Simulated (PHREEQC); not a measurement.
Part of a PHREEQC output (ion-association model, phreeqc.dat) (species under 1e-09 mol/kgw left out):

```
Initial solution 1.

-----------------------------Solution composition------------------------------

	Elements           Molality       Moles

	Ca                2.000e-03   2.000e-03
	Cl                4.000e-03   4.000e-03
	Na                9.200e-05   9.200e-05
	P                 4.600e-05   4.600e-05
	Si                7.200e-06   7.200e-06

----------------------------Description of solution----------------------------

                                       pH  =   7.913      Charge balance
                                       pe  =   4.000
    Specific Conductance (µS/cm,  25°C)  = 505
                        Density (g/cm³)  =   0.99723
                               Volume (L)  =   1.00300
                        Activity of water  =   1.000
                 Ionic strength (mol/kgw)  =   6.065e-03
                       Mass of water (kg)  =   1.000e+00
                 Total alkalinity (eq/kg)  =   4.600e-05
                       Temperature (°C)  =  25.00
                  Electrical balance (eq)  =   5.660e-16
 Percent error, 100*(Cat-|An|)/(Cat+|An|)  =   0.00
                               Iterations  =   8
                                  Total H  = 1.110125e+02
                                  Total O  = 5.550643e+01

----------------------------Distribution of species----------------------------

                                               Log       Log       Log    mole V
   Species          Molality    Activity  Molality  Activity     Gamma  cm³/mol

   OH-             9.009e-07   8.283e-07    -6.045    -6.082    -0.036     -4.06
   H+              1.316e-08   1.222e-08    -7.881    -7.913    -0.032      0.00
   H2O             5.551e+01   9.999e-01     1.744    -0.000     0.000     18.07
Ca            2.000e-03
   Ca+2            1.983e-03   1.437e-03    -2.703    -2.843    -0.140    -17.99
   CaHPO4          1.415e-05   1.417e-05    -4.849    -4.848     0.001     (0)
   CaPO4-          2.975e-06   2.745e-06    -5.527    -5.561    -0.035     (0)
   CaH2PO4+        1.411e-07   1.302e-07    -6.851    -6.885    -0.035     (0)
   CaOH+           2.120e-08   1.951e-08    -7.674    -7.710    -0.036     (0)
Cl            4.000e-03
   Cl-             4.000e-03   3.680e-03    -2.398    -2.434    -0.036     18.12
Na            9.200e-05
   Na+             9.200e-05   8.478e-05    -4.036    -4.072    -0.035     -1.41
   NaHPO4-         3.223e-09   2.975e-09    -8.492    -8.527    -0.035     33.89
P             4.600e-05
   HPO4-2          2.489e-05   1.799e-05    -4.604    -4.745    -0.141      6.88
   CaHPO4          1.415e-05   1.417e-05    -4.849    -4.848     0.001     (0)
   H2PO4-          3.837e-06   3.541e-06    -5.416    -5.451    -0.035     33.26
   CaPO4-          2.975e-06   2.745e-06    -5.527    -5.561    -0.035     (0)
   CaH2PO4+        1.411e-07   1.302e-07    -6.851    -6.885    -0.035     (0)
   NaHPO4-         3.223e-09   2.975e-09    -8.492    -8.527    -0.035     33.89
   PO4-3           1.401e-09   6.639e-10    -8.854    -9.178    -0.324    -22.85
Si            7.200e-06
   H4SiO4          7.107e-06   7.117e-06    -5.148    -5.148     0.001     52.08
   H3SiO4-         9.332e-08   8.589e-08    -7.030    -7.066    -0.036     28.02

------------------------------Saturation indices-------------------------------

  Phase               SI** log IAP   log K(298 K,   1 atm)

  Chalcedony       -1.60     -5.15   -3.55  SiO2
  H2(g)           -23.87    -26.98   -3.10  H2
  H2O(g)           -1.50     -0.00    1.50  H2O
  Halite           -8.08     -6.51    1.57  NaCl
  Hydroxyapatite    6.63      3.20   -3.42  Ca5(PO4)3OH
  O2(g)           -35.54    -38.43   -2.89  O2
  Quartz           -1.17     -5.15   -3.98  SiO2
  SiO2(a)          -2.44     -5.15   -2.71  SiO2

**For a gas, SI = log10(fugacity). Fugacity = pressure * phi / 1 atm.
  For ideal gases, phi = 1.
```

Problem. What share of the P does its main species hold, and what mean charge does dissolved P carry?

Solution. HPO4-2 holds 54 % of the P; over all its species the charge per P is -1.23.

This is a speciation only: nothing precipitates in the calculation. Examples of supersaturated solids here: Hydroxyapatite. Others may be too. Species that the database lacks are ignored. Rows of some solids may be left out of the saturation table. The pe isn't typed and stays at its default of 4, so the indices of metals, sulfur and redox gases mean little.
